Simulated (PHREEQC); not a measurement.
PHREEQC input (ion-association model, wateq4f.dat):

```
SOLUTION_SPECIES
  PO4-3 + 3H+ = H3PO4  # constants of phreeqc.dat
    -log_k 21.721
    -delta_h -10.1 kJ
SOLUTION 1
  temp 25
  units mol/kgw
  pH 7 charge
  P 0.16
  N(-3) 0.32
  C(4) 1 CO2(g) -1
END
```

Output (species under 1e-10 mol/kgw left out):

```
Initial solution 1.

-----------------------------Solution composition------------------------------

	Elements           Molality       Moles

	C(4)              3.884e-02   3.884e-02  Equilibrium with CO2(g)
	N(-3)             3.200e-01   3.200e-01
	P                 1.600e-01   1.600e-01

----------------------------Description of solution----------------------------

                                       pH  =   7.221      Charge balance
                                       pe  =   4.000
                        Activity of water  =   0.991
                 Ionic strength (mol/kgw)  =   4.398e-01
                       Mass of water (kg)  =   1.000e+00
                 Total alkalinity (eq/kg)  =   1.600e-01
                       Total CO2 (mol/kg)  =   3.884e-02
                       Temperature (°C)  =  25.00
                  Electrical balance (eq)  =   5.096e-13
 Percent error, 100*(Cat-|An|)/(Cat+|An|)  =   0.00
                               Iterations  =   7
                                  Total H  = 1.125240e+02
                                  Total O  = 5.625965e+01

----------------------------Distribution of species----------------------------

                                               Log       Log       Log    mole V
   Species          Molality    Activity  Molality  Activity     Gamma  cm³/mol

   OH-             2.566e-07   1.649e-07    -6.591    -6.783    -0.192     (0)
   H+              7.827e-08   6.017e-08    -7.106    -7.221    -0.114      0.00
   H2O             5.551e+01   9.912e-01     1.744    -0.004     0.000     18.07
C(4)          3.884e-02
   HCO3-           3.568e-02   2.495e-02    -1.448    -1.603    -0.155     (0)
   CO2             3.077e-03   3.405e-03    -2.512    -2.468     0.044     (0)
   CO3-2           8.137e-05   1.944e-05    -4.090    -4.711    -0.622     (0)
N(-3)         3.200e-01
   NH4+            3.178e-01   2.323e-01    -0.498    -0.634    -0.136     (0)
   NH3             2.200e-03   2.200e-03    -2.657    -2.657     0.000     (0)
P             1.600e-01
   HPO4-2          1.219e-01   2.745e-02    -0.914    -1.561    -0.648     (0)
   H2PO4-          3.805e-02   2.660e-02    -1.420    -1.575    -0.155     (0)
   PO4-3           5.893e-06   2.057e-07    -5.230    -6.687    -1.457     (0)
   H3PO4           2.130e-07   2.356e-07    -6.672    -6.628     0.044     (0)

------------------------------Saturation indices-------------------------------

  Phase               SI** log IAP   log K(298 K,   1 atm)

  CO2(g)           -1.00     -2.47   -1.47  CO2
  H2(g)           -22.44    -25.59   -3.15  H2
  H2O(g)           -1.51     -0.00    1.51  H2O
  NH3(g)           -4.43     -2.66    1.77  NH3
  O2(g)           -38.31    -41.21   -2.89  O2

**For a gas, SI = log10(fugacity). Fugacity = pressure * phi / 1 atm.
  For ideal gases, phi = 1.
```

This is a speciation only: nothing precipitates in the calculation. Carbamate, which ammonia and carbonate form, is missing from the database. H3PO4, which wateq4f.dat lacks, is added to it with the constant of phreeqc.dat. Rows of some solids may be left out of the saturation table. The pe isn't typed and stays at its default of 4, so the indices of metals, sulfur and redox gases mean little.
